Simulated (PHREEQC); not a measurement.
Brine: an equilibrium model

A solution holds 0.86 mol/kgw H2SO4 and 0.14 mol/kgw Na2SO4, at 25 °C. Closed to the air; pH follows from the charge balance.

Equilibrium calculation in PHREEQC: Pitzer model, pitzer.dat.

### Question
Give the saturation index SI = log(IAP/K) of Thenardite (Na2SO4), Mirabilite (Na2SO4:10H2O), before anything precipitates. Which could form?

### Answer
Thenardite -3.21; Mirabilite -2.44. All of them are undersaturated. (pH 0.04.)

In brines, pH and single-ion activities rest on the MacInnes convention.

A positive SI says that a solid can form, not how fast.
